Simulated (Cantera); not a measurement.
Feed: 1 mol Si, 7.2 mol HBr, 0.66 mol N2, held at 1450 K and 10.0 mbar.

Equilibrium computed with Cantera from the NASA thermochemical tables; the gas is ideal and each condensed phase is pure. Candidate condensed phases: Br2, Si, Si3N4; 28 gas species. The tables' values for SiBr3 are old estimates; treat these amounts as uncertain. Equilibrium is a limit: real reactors are often held back by kinetics, nucleation or transport.

Base state: HBr 0.600, H2 0.167, SiBr2 0.0955, N2 0.0857, SiBr4 0.0240, Br 0.0169, SiBr3 0.0101, SiHBr3 0.000359 (mole fractions); condensed: gas only.

**Question.** What changes in the equilibrium state with this change: pressure from 10.0 mbar to 2.20 Pa?

**Answer.** 
| species | before | after |
|---|---|---|
| HBr | 0.600 | 0.388 |
| H2 | 0.167 | 0.216 |
| Br | 0.0169 | 0.205 |
| SiBr4 | 0.0240 | 2.03e-5 |
| SiBr3 | 0.0101 | 0.000320 |
| SiBr2 | 0.0955 | 0.114 |
| N2 | 0.0857 | 0.0753 |
| SiHBr3 | 0.000359 | 6.07e-7 |
| SiBr | 4.22e-6 | 0.000188 |
The tables' values for SiBr3, SiBr are old estimates; treat these amounts as uncertain.
